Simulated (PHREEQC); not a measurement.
Part of a PHREEQC output (ion-association model, phreeqc.dat) (species under 1e-09 mol/kgw left out):

```
Initial solution 1.

-----------------------------Solution composition------------------------------

	Elements           Molality       Moles

	Cl                1.820e-02   1.820e-02
	Mg                9.100e-03   9.100e-03
	Na                2.000e-04   2.000e-04
	P                 1.000e-04   1.000e-04

----------------------------Description of solution----------------------------

                                       pH  =   7.624      Charge balance
                                       pe  =   4.000
    Specific Conductance (µS/cm,  25°C)  = 2026
                        Density (g/cm³)  =   0.99778
                               Volume (L)  =   1.00310
                        Activity of water  =   1.000
                 Ionic strength (mol/kgw)  =   2.733e-02
                       Mass of water (kg)  =   1.000e+00
                 Total alkalinity (eq/kg)  =   1.000e-04
                       Temperature (°C)  =  25.00
                  Electrical balance (eq)  =   2.608e-18
 Percent error, 100*(Cat-|An|)/(Cat+|An|)  =   0.00
                               Iterations  =  10
                                  Total H  = 1.110125e+02
                                  Total O  = 5.550662e+01

----------------------------Distribution of species----------------------------

                                               Log       Log       Log    mole V
   Species          Molality    Activity  Molality  Activity     Gamma  cm³/mol

   OH-             5.005e-07   4.252e-07    -6.301    -6.371    -0.071     -3.95
   H+              2.711e-08   2.379e-08    -7.567    -7.624    -0.057      0.00
   H2O             5.551e+01   9.995e-01     1.744    -0.000     0.000     18.07
Cl            1.820e-02
   Cl-             1.820e-02   1.549e-02    -1.740    -1.810    -0.070     18.20
Mg            9.100e-03
   Mg+2            9.034e-03   5.031e-03    -2.044    -2.298    -0.254    -21.45
   MgHPO4          5.705e-05   5.741e-05    -4.244    -4.241     0.003     (0)
   MgPO4-          6.618e-06   5.695e-06    -5.179    -5.244    -0.065     (0)
   MgH2PO4+        1.124e-06   9.670e-07    -5.949    -6.015    -0.065     (0)
   MgOH+           8.858e-07   7.673e-07    -6.053    -6.115    -0.062     (0)
Na            2.000e-04
   Na+             2.000e-04   1.715e-04    -3.699    -3.766    -0.067     -1.29
   NaHPO4-         5.981e-09   5.147e-09    -8.223    -8.288    -0.065     35.46
P             1.000e-04
   MgHPO4          5.705e-05   5.741e-05    -4.244    -4.241     0.003     (0)
   HPO4-2          2.835e-05   1.539e-05    -4.547    -4.813    -0.265      7.21
   H2PO4-          6.854e-06   5.899e-06    -5.164    -5.229    -0.065     33.36
   MgPO4-          6.618e-06   5.695e-06    -5.179    -5.244    -0.065     (0)
   MgH2PO4+        1.124e-06   9.670e-07    -5.949    -6.015    -0.065     (0)
   NaHPO4-         5.981e-09   5.147e-09    -8.223    -8.288    -0.065     35.46
   PO4-3           1.225e-09   2.916e-10    -8.912    -9.535    -0.623    -22.13

------------------------------Saturation indices-------------------------------

  Phase               SI** log IAP   log K(298 K,   1 atm)

  H2(g)           -23.30    -26.40   -3.10  H2
  H2O(g)           -1.50     -0.00    1.50  H2O
  Halite           -7.15     -5.58    1.57  NaCl
  O2(g)           -36.69    -39.59   -2.89  O2

**For a gas, SI = log10(fugacity). Fugacity = pressure * phi / 1 atm.
  For ideal gases, phi = 1.
```

What share of the P does its main species hold, and what mean charge does dissolved P carry?

MgHPO4 holds 57 % of the P; over all its species the charge per P is -0.69.

Precipitation was switched off in this run. Rows of some solids may be left out of the saturation table. The pe isn't typed and stays at its default of 4, so the indices of metals, sulfur and redox gases mean little.
